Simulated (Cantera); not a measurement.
Feed: 1 mol HMDSO, a varied amount of CO2, at 0.000110 bar.

These are equilibrium values from Cantera (NASA tables, ideal gas, pure condensed phases), not measurements of a reactor. Candidate condensed phases: C, C6H6, C7H8, C8H18, H2O, Si, SiC, SiO2; 123 gas species. The feed counts by its element totals alone. The tables hold silica as quartz up to 1696 K and as liquid above; real silica turns to tridymite and cristobalite and melts near 1996 K. Rates play no part.

Stable condensed phases, one row left out:

```
T in K \ n(CO2) in mol
         2.6   3 3.5 4.1 4.7 5.5 6.4 7.4 8.6  10  12
   1975    A   A   B   B   B   B   C   C   C   C   C
   1925    A   A   B   B   B   B   C   C   C   C   C
   1875    A   A   B   B   B   B   B   C   C   C   C
   1825    A   A   B   B   B   B   B   C   C   C   D
   1775    A   A   B   B   B   B   B   C   C   D   D
   1725    A   A   B   B   B   B   B   C   D   D   D
   1625    A   A   B   B   B   B   B   D   D   D   D
   1575    A   A   B   B   B   B   B   D   D   D   D
   1525    A   A   B   B   B   B   B   D   D   D   D
   1475    A   A   B   B   B   B   B   D   D   D   D
```

A: C + SiC; B: SiC; C: gas only; D: SiO2.

### Question
Give the row for 1675 K.

### Answer
2.6: C + SiC; 3: C + SiC; 3.5: SiC; 4.1: SiC; 4.7: SiC; 5.5: SiC; 6.4: SiC; 7.4: SiO2; 8.6: SiO2; 10: SiO2; 12: SiO2.
